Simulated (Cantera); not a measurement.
Input: 1 mol Si, 3.9 mol Br2, equilibrated at 210 Pa.

Cantera equilibrium calculation (NASA polynomials, part measured and part estimated; ideal gas, pure solids and liquids). Candidate condensed phases: Br2, Si; 9 gas species. The tables' values for SiBr3, SiBr are old estimates; treat these amounts as uncertain. Rates play no part.

x: gas mole fraction; nothing condenses.

```
T (K)   x Br  x SiBr4    x Br2  x SiBr2   x SiBr3
-----  -----  -------  -------  -------  --------
1273   0.611    0.239    0.149  2.05e-5  0.000322
1323   0.681    0.226        …        …  0.000865
1373   0.727    0.216        …        …   0.00225
1423   0.756    0.203   0.0318  0.00370   0.00549
1473   0.778    0.176   0.0190   0.0160    0.0116
1523   0.801    0.120   0.0119   0.0486    0.0183
1573   0.825   0.0564  0.00762   0.0924    0.0187
1623   0.839   0.0197  0.00493    0.122    0.0137
```

Task: What belongs in the gaps?

Result: 
- 1323, x Br2: 0.0916
- 1323, x SiBr2: 0.000124
- 1373, x Br2: 0.0541
- 1373, x SiBr2: 0.000712
